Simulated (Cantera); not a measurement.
What does this Cantera script print?

```python
import numpy as np
import cantera as ct

gas_names = """
    N2O B2O2
""".split()
cond_names = """
    B(b) B(L) BN(s)
""".split()


# ... load() reads the species with a 1 bar reference pressure and builds the phases ...
species = {s.name: s for s in load("nasa_gas.yaml", gas_names) + load("nasa_condensed.yaml", cond_names)}
# Each term lists the table entries of one substance; the one whose range holds T is used.
reactions = {
    '2 N2O(g) + 6 B = B2O2(g) + 4 BN':
        [(-2, ['N2O']), (-6, ['B(b)', 'B(L)']), (1, ['B2O2']), (4, ['BN(s)'])],
}


def pick(names, T):
    return next(species[n] for n in names if species[n].thermo.min_temp <= T <= species[n].thermo.max_temp)


results = []
for label, terms in reactions.items():
    print(label)
    print("     T/K   dH/kJ  dS/(J/K)   dG/kJ   log10 K")
    for T in [998, 1198, 1398, 1598, 1798, 1998, 2198, 2398, 2598, 2798]:
        used = [(nu, pick(names, T)) for nu, names in terms]
        dH = sum(nu * s.thermo.h(T) for nu, s in used) / 1e6
        dS = sum(nu * s.thermo.s(T) for nu, s in used) / 1e3
        dG = dH - T * dS / 1e3
        logK = -dG * 1e6 / (ct.gas_constant * T * np.log(10))
        results.append((label, T, dH, dS, dG, logK, [s.name for _, s in used]))
        print(f"{T:8g} {dH:8.1f} {dS:8.1f} {dG:8.1f} {logK:8.2f}")
```

Result:

```
2 N2O(g) + 6 B = B2O2(g) + 4 BN
     T/K   dH/kJ  dS/(J/K)   dG/kJ   log10 K
     998  -1629.6   -185.4  -1444.6    75.61
    1198  -1630.7   -186.3  -1407.4    61.36
    1398  -1631.9   -187.3  -1370.1    51.19
    1598  -1633.4   -188.3  -1332.5    43.56
    1798  -1635.5   -189.5  -1294.7    37.61
    1998  -1638.3   -191.0  -1256.7    32.85
    2198  -1642.0   -192.8  -1218.3    28.95
    2398  -1948.2   -323.1  -1173.4    25.56
    2598  -1954.6   -325.7  -1108.5    22.29
    2798  -1961.2   -328.1  -1043.1    19.47
```

Cantera with NASA thermochemical tables; ideal gases at 1 bar, condensed phases pure. Condensed species are held in their standard states even where they would react or evaporate.
